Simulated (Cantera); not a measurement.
# Reactions in the system H-Hg-O

Cantera with NASA thermochemical tables; ideal gases at 1 bar, condensed phases pure. Values are per mole of reaction as written; species without (g) are pure solids or liquids, kept so even where they would boil at 1 bar.

Hg(g) + 2 OH(g) = H2O(g) + HgO

```tsv
T (K)	ΔH° (kJ)	ΔS° (J/K)	ΔG° (kJ)	log10 K
625	-471.0	-280.3	-295.9	24.73
675	-470.4	-279.3	-281.9	21.81
725	-469.8	-278.4	-267.9	19.30
775	-469.0	-277.4	-254.0	17.12
825	-468.2	-276.4	-240.2	15.21
```

HgO + 2 H(g) = H2O(g) + Hg(g)

```tsv
T (K)	ΔH° (kJ)	ΔS° (J/K)	ΔG° (kJ)	log10 K
625	-537.4	37.8	-561.0	46.89
675	-539.4	34.8	-562.9	43.56
725	-541.3	32.0	-564.5	40.67
775	-543.3	29.4	-566.1	38.15
825	-545.3	26.9	-567.5	35.93
```

2 Hg(g) + O2(g) = 2 HgO

```tsv
T (K)	ΔH° (kJ)	ΔS° (J/K)	ΔG° (kJ)	log10 K
625	-295.2	-394.8	-48.5	4.05
675	-293.4	-392.0	-28.8	2.23
725	-291.5	-389.3	-9.3	0.67
775	-289.6	-386.7	10.1	-0.68
825	-287.6	-384.2	29.4	-1.86
```
